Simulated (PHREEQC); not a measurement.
0.086 g of hydrous ferric oxide (600 m²/g; 0.2 weak and 0.005 strong sites per Fe, Dzombak-Morel constants, diffuse double layer) in 1 kg of water with 0.05 mol/kgw of an inert sodium salt and 5.5e-05 mol CdCl2, 0.00051 mol SrCl2 and 0.00029 mol CuSO4, at 25 °C; the pH is set by adding NaOH or the inert anion's acid. Oxygen is held at 0.21 atm. No CO2 enters from the air. Precipitation was switched off in this run.

The series has 17 steps of pH, from 4 to 10.

Computed with PHREEQC (ion-association model, wateq4f.dat).

Problem. Near which pH is half of the Cd sorbed, and on which side is more sorbed?

Solution. Near pH 9.0, with more sorbed at higher pH.

Along this series the solution becomes supersaturated in solids that the run did not let form, among them Cu(OH)2, Brochantite, Antlerite, Atacamite, Cd(OH)2. The database's constant for dissolved Cu(OH)2 is higher than later reviews accept.
